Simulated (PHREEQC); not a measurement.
## Acid mine or pickling water (model solution)

Model water analysis in mmol/kgw, 35 °C, pH 2.8:

| constituent | mmol/kgw |
|---|---|
| Na | 57.6 |
| K | 7.18e-05 |
| Ca | 23.9 |
| Mg | 15.6 |
| Cl | 33.9 |
| S(6) | 53.3 |
| Br | 0.689 |

Cl is adjusted to close the charge balance.
Valence states are taken as typed.

Equilibrium calculation in PHREEQC: Pitzer model, pitzer.dat.

### Question
Give the saturation index SI = log(IAP/K) of Kieserite (MgSO4:H2O), Glauberite (Na2Ca(SO4)2), Hexahydrite (MgSO4:6H2O), before anything precipitates. Which could form?

### Answer
Kieserite -4.01; Glauberite -3.67; Hexahydrite -2.87. All of them are undersaturated. (pH 2.80.)

A positive SI says that a solid can form, not how fast.
